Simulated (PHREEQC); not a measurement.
Part of a PHREEQC output (ion-association model, wateq4f.dat) (species under 1e-09 mol/kgw left out):

```
Initial solution 1.

-----------------------------Solution composition------------------------------

	Elements           Molality       Moles

	C(4)              2.500e-02   2.500e-02
	Na                2.500e-02   2.500e-02
	Ni                1.500e-01   1.500e-01
	S(6)              1.500e-01   1.500e-01

----------------------------Description of solution----------------------------

                                       pH  =   5.709      Charge balance
                                       pe  =   4.000
                        Activity of water  =   0.996
                 Ionic strength (mol/kgw)  =   2.962e-01
                       Mass of water (kg)  =   1.000e+00
                 Total alkalinity (eq/kg)  =   2.500e-02
                       Total CO2 (mol/kg)  =   2.500e-02
                       Temperature (°C)  =  85.00
                  Electrical balance (eq)  =   8.362e-11
 Percent error, 100*(Cat-|An|)/(Cat+|An|)  =   0.00
                               Iterations  =   9
                                  Total H  = 1.110213e+02
                                  Total O  = 5.617316e+01

----------------------------Distribution of species----------------------------

                                               Log       Log       Log    mole V
   Species          Molality    Activity  Molality  Activity     Gamma  cm³/mol

   H+              2.563e-06   1.952e-06    -5.591    -5.709    -0.118      0.00
   OH-             2.396e-07   1.543e-07    -6.620    -6.812    -0.191     (0)
   H2O             5.551e+01   9.956e-01     1.744    -0.002     0.000     18.60
C(4)          2.500e-02
   CO2             8.107e-03   8.680e-03    -2.091    -2.061     0.030     (0)
   NiCO3           8.069e-03   8.639e-03    -2.093    -2.064     0.030     (0)
   NiHCO3+         6.002e-03   4.226e-03    -2.222    -2.374    -0.152     (0)
   HCO3-           2.796e-03   1.945e-03    -2.553    -2.711    -0.158     (0)
   NaHCO3          1.593e-05   1.706e-05    -4.798    -4.768     0.030     (0)
   Ni(CO3)2-2      4.523e-06   1.112e-06    -5.345    -5.954    -0.609     (0)
   NaCO3-          3.838e-07   2.670e-07    -6.416    -6.573    -0.158     (0)
   CO3-2           3.160e-07   7.405e-08    -6.500    -7.130    -0.630     (0)
Na            2.500e-02
   Na+             2.248e-02   1.559e-02    -1.648    -1.807    -0.159     (0)
   NaSO4-          2.509e-03   1.745e-03    -2.601    -2.758    -0.158     (0)
   NaHCO3          1.593e-05   1.706e-05    -4.798    -4.768     0.030     (0)
   NaCO3-          3.838e-07   2.670e-07    -6.416    -6.573    -0.158     (0)
Ni            1.500e-01
   NiSO4           7.167e-02   7.673e-02    -1.145    -1.115     0.030     (0)
   Ni+2            6.403e-02   1.574e-02    -1.194    -1.803    -0.609     (0)
   NiCO3           8.069e-03   8.639e-03    -2.093    -2.064     0.030     (0)
   NiHCO3+         6.002e-03   4.226e-03    -2.222    -2.374    -0.152     (0)
   Ni(SO4)2-2      1.775e-04   4.362e-05    -3.751    -4.360    -0.609     (0)
   NiOH+           5.271e-05   3.711e-05    -4.278    -4.430    -0.152     (0)
   Ni(CO3)2-2      4.523e-06   1.112e-06    -5.345    -5.954    -0.609     (0)
S(6)          1.500e-01
   SO4-2           7.545e-02   1.627e-02    -1.122    -1.789    -0.666     (0)
   NiSO4           7.167e-02   7.673e-02    -1.145    -1.115     0.030     (0)
   NaSO4-          2.509e-03   1.745e-03    -2.601    -2.758    -0.158     (0)
   Ni(SO4)2-2      1.775e-04   4.362e-05    -3.751    -4.360    -0.609     (0)
   HSO4-           2.171e-05   1.462e-05    -4.663    -4.835    -0.172     (0)

------------------------------Saturation indices-------------------------------

  Phase               SI** log IAP   log K(358 K,   1 atm)

  Bunsenite         0.10      9.61    9.51  NiO
  CO2(g)           -0.14     -2.06   -1.92  CO2
  H2(g)           -19.42    -22.78   -3.37  H2
  H2O(g)           -0.22     -0.00    0.22  H2O
  Mirabilite       -6.64     -5.42    1.22  Na2SO4:10H2O
  Morenosite       -1.61     -3.61   -2.00  NiSO4:7H2O
  Nahcolite        -4.43     -4.52   -0.09  NaHCO3
  Natron          -11.39    -10.76    0.62  Na2CO3:10H2O
  Ni(OH)2          -4.93      9.61   14.54  Ni(OH)2
  Ni4(OH)6SO4      -6.76     25.24   32.00  Ni4(OH)6SO4
  O2(g)           -27.58    -30.69   -3.11  O2
  Retgersite       -1.70     -3.60   -1.90  NiSO4:6H2O
  Thenardite       -5.15     -5.40   -0.25  Na2SO4
  Thermonatrite   -10.53    -10.75   -0.22  Na2CO3:H2O
  Trona           -12.26    -15.27   -3.01  NaHCO3:Na2CO3:2H2O

**For a gas, SI = log10(fugacity). Fugacity = pressure * phi / 1 atm.
  For ideal gases, phi = 1.
```

### Question
What share of the Na does its main species hold, and what mean charge does dissolved Na carry?

### Answer
Na+ holds 90 % of the Na; over all its species the charge per Na is 0.80.

This is a speciation only: nothing precipitates in the calculation. At this temperature some constants are extrapolated from 25 °C, and those without enthalpy data are left unchanged. Rows of some solids may be left out of the saturation table. The pe isn't typed and stays at its default of 4, so the indices of metals, sulfur and redox gases mean little. Solids whose constants lack an enthalpy keep their 25 °C log K in the table.
